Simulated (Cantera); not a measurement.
A closed system holds: 1 mol Ti, a varied amount of O2, 31 mol N2, at 1200 K and 3.20 bar.

These are equilibrium values from Cantera (NASA tables, ideal gas, pure condensed phases), not measurements of a reactor. Candidate condensed phases: Ti, TiN, TiO, TiO2, Ti2O3, Ti3O5, Ti4O7; 12 gas species. Mutual solubility and eutectic melting of coexisting phases are not modelled. TiN: taken at fixed stoichiometry. Equilibrium is a limit: real reactors are often held back by kinetics, nucleation or transport.

Which condensed phases are stable at each of these points (n(O2) (mol)): 0.046, 0.064, 0.09, 0.12, 0.17, 0.24, 0.34, 0.47, 0.65, 0.91, 1.3, 1.8?


| n(O2) (mol) | condensed phases | Ti condensed (%) |
|---|---|---|
| 0.046 | TiN(s) + TiO2(rutile) | 100.0 |
| 0.064 | TiN(s) + TiO2(rutile) | 100.0 |
| 0.09 | TiN(s) + TiO2(rutile) | 100.0 |
| 0.12 | TiN(s) + TiO2(rutile) | 100.0 |
| 0.17 | TiN(s) + TiO2(rutile) | 100.0 |
| 0.24 | TiN(s) + TiO2(rutile) | 100.0 |
| 0.34 | TiN(s) + TiO2(rutile) | 100.0 |
| 0.47 | TiN(s) + TiO2(rutile) | 100.0 |
| 0.65 | TiN(s) + TiO2(rutile) | 100.0 |
| 0.91 | TiN(s) + TiO2(rutile) | 100.0 |
| 1.3 | TiO2(rutile) | 100.0 |
| 1.8 | TiO2(rutile) | 100.0 |

From 0.046 mol O2 to 0.91 mol O2 the condensed part is TiN(s) + TiO2(rutile). From 1.3 mol O2 to 1.8 mol O2 the condensed part is TiO2(rutile).
